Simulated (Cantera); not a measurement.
What does this Cantera script print?

```python
import numpy as np
import cantera as ct

gas = ct.Solution("gri30.yaml")
gas.TPX = 1100, 180000, {'CH4': 1, 'O2': 4.55, 'N2': 17.1, 'H2O': 0.04}
reactor = ct.IdealGasReactor(gas, energy="on", clone=False)
net = ct.ReactorNet([reactor])
net.rtol, net.atol = 1e-08, 1e-16
show = ['CH4', 'O2', 'CH2O', 'H2O2', 'C2H4']
times = np.geomspace(3e-06, 10, 12)

steps = ct.SolutionArray(gas, extra=["t"])
rows = []
print(f"{'t/s':>10s}{'T/K':>9s}{'P/Pa':>11s}" + "".join(f"{s:>11s}" for s in show))
for t in times:
    while net.time < t:
        t_next = net.step()
        steps.append(gas.state, t=t_next)
    rows.append([np.interp(t, steps.t, y) for y in (steps.T, steps.P, *steps(*show).X.T)])
    print(f"{t:10.3e}{rows[-1][0]:9.1f}{rows[-1][1]:11.4g}" + "".join(f"{x:11.3e}" for x in rows[-1][2:]))
rate = np.gradient(steps.T, steps.t)
print("integrator steps:", len(steps.t))
if steps.T.max() > steps.T[0] + 200:
    print(f"time of steepest temperature rise: {steps.t[rate.argmax()]:.4e} s")
gas.TPX = 1100, 180000, {'CH4': 1, 'O2': 4.55, 'N2': 17.1, 'H2O': 0.04}
gas.equilibrate("UV")
print(f"equilibrium (UV): T = {gas.T:.1f} K  " + "  ".join(f"{s} {gas[s].X[0]:.3e}" for s in show))
```

Result:

```
       t/s      T/K       P/Pa        CH4         O2       CH2O       H2O2       C2H4
 3.000e-06   1100.0    1.8e+05  4.407e-02  2.005e-01  3.922e-13  7.812e-14  5.437e-20
 1.175e-05   1100.0    1.8e+05  4.407e-02  2.005e-01  6.141e-12  1.195e-12  6.779e-18
 4.604e-05   1100.0    1.8e+05  4.407e-02  2.005e-01  9.683e-11  1.826e-11  5.734e-16
 1.803e-04   1100.0    1.8e+05  4.407e-02  2.005e-01  1.508e-09  2.578e-10  3.732e-14
 7.064e-04   1100.0    1.8e+05  4.407e-02  2.005e-01  2.601e-08  3.065e-09  2.830e-12
 2.767e-03   1100.0    1.8e+05  4.407e-02  2.005e-01  6.450e-07  2.125e-08  4.268e-10
 1.084e-02   1100.2    1.8e+05  4.405e-02  2.005e-01  1.503e-05  5.704e-08  4.955e-08
 4.247e-02   1102.5  1.804e+05  4.375e-02  2.003e-01  1.662e-04  4.321e-07  2.166e-06
 1.664e-01   2251.1   3.69e+05  6.929e-21  1.077e-01  1.903e-13  2.157e-07  5.997e-32
 6.517e-01   2245.2   3.68e+05  6.290e-21  1.066e-01  1.788e-13  2.111e-07  5.050e-32
 2.553e+00   2245.2   3.68e+05  6.290e-21  1.066e-01  1.788e-13  2.111e-07  5.050e-32
 1.000e+01   2245.2   3.68e+05  6.290e-21  1.066e-01  1.788e-13  2.111e-07  5.050e-32
integrator steps: 2360
time of steepest temperature rise: 7.5220e-02 s
equilibrium (UV): T = 2245.2 K  CH4 9.774e-21  O2 1.066e-01  CH2O 1.788e-13  H2O2 2.111e-07  C2H4 6.570e-32
```

Computed with Cantera and GRI-Mech 3.0 (53 species, 325 reactions).
